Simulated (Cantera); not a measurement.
A closed system holds: 1 mol SiO₂, 2.5 mol C, a varied amount of H₂, equilibrated at 10000 Pa.

These are equilibrium values from Cantera (NASA tables, ideal gas, pure condensed phases), not measurements of a reactor. Candidate condensed phases: C, C₆H₆, C₇H₈, C₈H₁₈, H₂O, Si, SiC, SiO₂; 123 gas species. Mutual solubility and eutectic melting of coexisting phases are not modelled. The tables hold silica as quartz up to 1696 K and as liquid above; real silica turns to tridymite and cristobalite and melts near 1996 K. Rates play no part.

Stable condensed phases, one row left out:

```
T in K \ n(H₂) in mol
         0.44 0.59 0.77    1  1.4  1.8  2.4  3.1  4.1  5.5  7.2  9.5   13
   2550     A    A    A    A    A    A    A    A    A    A    A    A    A
   2400     A    A    A    A    A    A    A    A    A    A    A    A    A
   2250     A    A    A    A    A    A    A    A    A    A    A    A    A
   2100     A    A    A    A    A    A    A    A    A    A    A    A    A
   1950     A    A    A    A    A    A    A    A    A    A    A    A    A
   1800     A    A    A    A    A    A    A    A    A    A    A    A    A
   1650     B    B    B    B    B    B    B    B    B    B    B    B    A
   1500     C    C    C    C    C    C    C    C    C    C    B    B    B
   1200     C    C    C    C    C    C    C    C    C    C    C    C    C
   1050     D    D    D    D    D    D    D    D    D    D    D    D    D
    900     D    D    D    D    D    D    D    D    D    D    D    D    D
```

A: SiC; B: SiC + SiO₂; C: C + SiC + SiO₂; D: C + SiO₂.

Question: Give the row for 1350 K.

Answer: 0.44: C + SiC + SiO₂; 0.59: C + SiC + SiO₂; 0.77: C + SiC + SiO₂; 1: C + SiC + SiO₂; 1.4: C + SiC + SiO₂; 1.8: C + SiC + SiO₂; 2.4: C + SiC + SiO₂; 3.1: C + SiC + SiO₂; 4.1: C + SiC + SiO₂; 5.5: C + SiC + SiO₂; 7.2: C + SiC + SiO₂; 9.5: C + SiC + SiO₂; 13: C + SiC + SiO₂.
